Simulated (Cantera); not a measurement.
Source: NASA polynomial tables (part measured, part estimated), evaluated in Cantera. Values are per mole of reaction as written; species without (g) are pure solids or liquids, kept so even where they would boil at 1 bar.

Problem. Between 1098 and 2098 K, where is each reaction favourable under standard conditions?
- 8 Ti3O5 + O2(g) = 6 Ti4O7
- Ti4O7 + Ti2O3 = 2 Ti3O5

Solution. 
- 8 Ti3O5 + O2(g) = 6 Ti4O7: ΔG° is -559 kJ at 1098 K and -382 kJ at 2098 K; it stays negative (K > 1). ΔH° is -886 kJ and ΔS° -240 J/K at 2098 K.
- Ti4O7 + Ti2O3 = 2 Ti3O5: ΔG° is -4 kJ at 1098 K and -14 kJ at 2098 K; it stays negative (K > 1). ΔH° is 144 kJ and ΔS° 75 J/K at 2098 K.
